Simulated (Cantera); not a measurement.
Feed: 1 mol TEOS, a varied amount of O₂, held at 13.3 mbar.

Equilibrium computed with Cantera from the NASA thermochemical tables; the gas is ideal and each condensed phase is pure. Candidate condensed phases: C, C₆H₆, C₇H₈, C₈H₁₈, H₂O, Si, SiC, SiO₂; 123 gas species. The feed counts by its element totals alone. Mutual solubility and eutectic melting of coexisting phases are not modelled. The tables hold silica as quartz up to 1696 K and as liquid above; real silica turns to tridymite and cristobalite and melts near 1996 K. Equilibrium is a limit: real reactors are often held back by kinetics, nucleation or transport.

### Question
What condenses at these points (T in K, n(O₂) in mol): (1348, 6.6); (1198, 1.2); (1423, 0.22); (1573, 21); (1498, 2.1); (1198, 0.68); (973, 6.6)?

### Answer
```json
[
 {"T (K)": "1348", "n(O₂) in mol": "6.6", "condensed phases": "SiO₂", "Si condensed (%)": "100.0"},
 {"T (K)": "1198", "n(O₂) in mol": "1.2", "condensed phases": "C + SiO₂", "Si condensed (%)": "100.0"},
 {"T (K)": "1423", "n(O₂) in mol": "0.22", "condensed phases": "C + SiC", "Si condensed (%)": "99.4"},
 {"T (K)": "1573", "n(O₂) in mol": "21", "condensed phases": "SiO₂", "Si condensed (%)": "100.0"},
 {"T (K)": "1498", "n(O₂) in mol": "2.1", "condensed phases": "SiC + SiO₂", "Si condensed (%)": "91.2"},
 {"T (K)": "1198", "n(O₂) in mol": "0.68", "condensed phases": "C + SiO₂", "Si condensed (%)": "100.0"},
 {"T (K)": "973", "n(O₂) in mol": "6.6", "condensed phases": "SiO₂", "Si condensed (%)": "100.0"}
]
```
